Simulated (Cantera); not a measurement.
Standard-state values (1 bar) from the NASA 1993 polynomials, evaluated with Cantera. Values are per mole of reaction as written; species without (g) are pure solids or liquids, kept so even where they would boil at 1 bar.

3 O(g) + Cr2N = CrO3(g) + CrN, with ΔH° = -1032.2 kJ and ΔS° = -244.8 J/K at 300 K.

How far is the shortcut ΔG° ≈ ΔH°(300 K) − T·ΔS°(300 K) from the full temperature-dependent value at 1348, 1448, 1548, 1648, 1748, 1848 K?


| T (K) | shortcut (kJ) | full (kJ) | difference (kJ) | difference in log10 K |
|---|---|---|---|---|
| 1348 | -702.2 | -680.3 | -21.9 | 0.85 |
| 1448 | -677.7 | -652.4 | -25.3 | 0.91 |
| 1548 | -653.2 | -624.2 | -29.0 | 0.98 |
| 1648 | -628.7 | -595.9 | -32.8 | 1.04 |
| 1748 | -604.2 | -567.4 | -36.8 | 1.10 |
| 1848 | -579.7 | -538.7 | -41.1 | 1.16 |
The shortcut ignores the heat-capacity change of the reaction.
